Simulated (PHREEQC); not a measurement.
Part of a PHREEQC output (ion-association model, phreeqc.dat) (species under 1e-09 mol/kgw left out):

```
Initial solution 1.

-----------------------------Solution composition------------------------------

	Elements           Molality       Moles

	F                 3.700e-02   3.700e-02
	Na                3.700e-02   3.700e-02
	P                 2.400e-01   2.400e-01

----------------------------Description of solution----------------------------

                                       pH  =   1.760      Charge balance
                                       pe  =   4.000
    Specific Conductance (µS/cm,  69°C)  = 20329
                        Density (g/cm³)  =   0.99191
                               Volume (L)  =   1.03344
                        Activity of water  =   0.994
                 Ionic strength (mol/kgw)  =   5.777e-02
                       Mass of water (kg)  =   1.000e+00
                 Total alkalinity (eq/kg)  =  -2.400e-01
                       Temperature (°C)  =  69.00
                  Electrical balance (eq)  =  -3.070e-14
 Percent error, 100*(Cat-|An|)/(Cat+|An|)  =  -0.00
                               Iterations  =  12
                                  Total H  = 1.117324e+02
                                  Total O  = 5.646622e+01

----------------------------Distribution of species----------------------------

                                               Log       Log       Log    mole V
   Species          Molality    Activity  Molality  Activity     Gamma  cm³/mol

   H+              2.078e-02   1.738e-02    -1.682    -1.760    -0.077      0.00
   H2O             5.551e+01   9.943e-01     1.744    -0.002     0.000     18.42
F             3.700e-02
   HF              3.599e-02   3.648e-02    -1.444    -1.438     0.006     13.72
   F-              7.566e-04   5.951e-04    -3.121    -3.225    -0.104     -1.84
   HF2-            1.192e-04   9.508e-05    -3.924    -4.022    -0.098     22.80
   NaF             1.002e-05   1.016e-05    -4.999    -4.993     0.006      8.29
Na            3.700e-02
   Na+             3.699e-02   2.966e-02    -1.432    -1.528    -0.096      0.18
   NaF             1.002e-05   1.016e-05    -4.999    -4.993     0.006      8.29
   NaHPO4-         1.457e-08   1.176e-08    -7.837    -7.930    -0.093     39.06
P             2.400e-01
   H3PO4           1.831e-01   1.856e-01    -0.737    -0.732     0.006     48.87
   H2PO4-          5.689e-02   4.590e-02    -1.245    -1.338    -0.093     32.22
   HPO4-2          4.891e-07   2.033e-07    -6.311    -6.692    -0.381      5.07
   NaHPO4-         1.457e-08   1.176e-08    -7.837    -7.930    -0.093     39.06

------------------------------Saturation indices-------------------------------

  Phase               SI** log IAP   log K(342 K,   1 atm)

  H2(g)           -11.70    -14.84   -3.14  H2
  H2O(g)           -0.54     -0.00    0.53  H2O
  O2(g)           -47.25    -50.34   -3.09  O2

**For a gas, SI = log10(fugacity). Fugacity = pressure * phi / 1 atm.
  For ideal gases, phi = 1.
```

### Question
What share of the P does its main species hold, and what mean charge does dissolved P carry?

### Answer
H3PO4 holds 76 % of the P; over all its species the charge per P is -0.24.

Precipitation was switched off in this run. At this temperature some constants are extrapolated from 25 °C, and those without enthalpy data are left unchanged. Rows of some solids may be left out of the saturation table. The pe isn't typed and stays at its default of 4, so the indices of metals, sulfur and redox gases mean little. Solids whose constants lack an enthalpy keep their 25 °C log K in the table.
